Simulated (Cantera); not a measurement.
Predominance diagram of Al at 1027 °C against the partial pressures of O2 and N2 (log10, bar). Cantera with NASA thermochemical tables; ideal gases at 1 bar, condensed phases pure. Candidates: Al(l), AlN(s), Al2O3(s). Only these pure phases compete in this equilibrium. 

```
log p(N2) \ log p(O2)
        columns: -33, -30.6, -28.3, -25.9, -23.6, -21.2, -18.9, -16.5, -14.1, -11.8, -9.4, -7.1, -4.7, -2.4, 0
      0  A A A A B B B B B B B B B B B
   -1.2  A A A A B B B B B B B B B B B
   -2.4  A A A B B B B B B B B B B B B
   -3.7  A A A B B B B B B B B B B B B
   -4.9  A A A B B B B B B B B B B B B
   -6.1  A A B B B B B B B B B B B B B
   -7.3  A A B B B B B B B B B B B B B
   -8.6  A A B B B B B B B B B B B B B
   -9.8  A B B B B B B B B B B B B B B
    -11  A B B B B B B B B B B B B B B
```

A: AlN(s); B: Al2O3(s).
